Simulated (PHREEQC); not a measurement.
Part of a PHREEQC output (ion-association model, phreeqc.dat) (species under 1e-09 mol/kgw left out):

```
Initial solution 1.

-----------------------------Solution composition------------------------------

	Elements           Molality       Moles

	C(4)              7.200e-04   7.200e-04
	Cl                2.500e-03   2.500e-03
	K                 2.500e-03   2.500e-03
	Na                8.500e-04   8.500e-04

----------------------------Description of solution----------------------------

                                       pH  =   9.450      Charge balance
                                       pe  =   4.000
    Specific Conductance (µS/cm,  25°C)  = 444
                        Density (g/cm³)  =   0.99721
                               Volume (L)  =   1.00305
                        Activity of water  =   1.000
                 Ionic strength (mol/kgw)  =   3.447e-03
                       Mass of water (kg)  =   1.000e+00
                 Total alkalinity (eq/kg)  =   8.500e-04
                       Total CO2 (mol/kg)  =   7.200e-04
                       Temperature (°C)  =  25.00
                  Electrical balance (eq)  =  -2.652e-17
 Percent error, 100*(Cat-|An|)/(Cat+|An|)  =  -0.00
                               Iterations  =   8
                                  Total H  = 1.110131e+02
                                  Total O  = 5.550841e+01

----------------------------Distribution of species----------------------------

                                               Log       Log       Log    mole V
   Species          Molality    Activity  Molality  Activity     Gamma  cm³/mol

   OH-             3.045e-05   2.855e-05    -4.516    -4.544    -0.028     -4.08
   H2O             5.551e+01   9.999e-01     1.744    -0.000     0.000     18.07
C(4)          7.200e-04
   HCO3-           6.193e-04   5.818e-04    -3.208    -3.235    -0.027     24.71
   CO3-2           9.880e-05   7.696e-05    -4.005    -4.114    -0.108     -5.17
   NaCO3-          1.217e-06   1.141e-06    -5.915    -5.943    -0.028     -0.99
   CO2             4.634e-07   4.638e-07    -6.334    -6.334     0.000     34.43
   NaHCO3          2.604e-07   2.606e-07    -6.584    -6.584     0.000      1.80
Cl            2.500e-03
   Cl-             2.500e-03   2.344e-03    -2.602    -2.630    -0.028     18.10
K             2.500e-03
   K+              2.500e-03   2.344e-03    -2.602    -2.630    -0.028      9.03
Na            8.500e-04
   Na+             8.485e-04   7.965e-04    -3.071    -3.099    -0.027     -1.44
   NaCO3-          1.217e-06   1.141e-06    -5.915    -5.943    -0.028     -0.99
   NaHCO3          2.604e-07   2.606e-07    -6.584    -6.584     0.000      1.80

------------------------------Saturation indices-------------------------------

  Phase               SI** log IAP   log K(298 K,   1 atm)

  CO2(g)           -4.87     -6.33   -1.47  CO2
  H2(g)           -26.95    -30.05   -3.10  H2
  H2O(g)           -1.50     -0.00    1.50  H2O
  Halite           -7.30     -5.73    1.57  NaCl
  O2(g)           -29.39    -32.28   -2.89  O2
  Sylvite          -6.16     -5.26    0.90  KCl

**For a gas, SI = log10(fugacity). Fugacity = pressure * phi / 1 atm.
  For ideal gases, phi = 1.
```

Question: What share of the C does its main species hold, and what mean charge does dissolved C carry?

Answer: HCO3- holds 86 % of the C; over all its species the charge per C is -1.14.

Precipitation was switched off in this run. Species that the database lacks are ignored. Rows of some solids may be left out of the saturation table. The pe isn't typed and stays at its default of 4, so the indices of metals, sulfur and redox gases mean little.
